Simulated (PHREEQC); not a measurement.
Synthetic water in mmol/kgw, 20 °C, pH 2.37, pe 10.8:

```tsv
constituent	mmol/kgw
Na	31.8
K	3.72
Ca	4.7
Mg	10.2
Cl	4.58
S(6)	35.2
Br	0.297
Li	0.14
Sr	0.458
Zn	0.0707
```

Valence states are taken as typed.

Computed with PHREEQC (ion-association model, phreeqc.dat).

Q: The ionic strength comes out as 0.0889 mol/kgw. What activity coefficients do HSO4-, Na+, K+, Mg+2, Ca+2 get?

A: HSO4- 0.79, Na+ 0.79, K+ 0.77, Mg+2 0.42, Ca+2 0.41.

Precipitation was switched off in this run. Saturation is exceeded, for instance for Celestite; the values hold only as long as no solid forms.
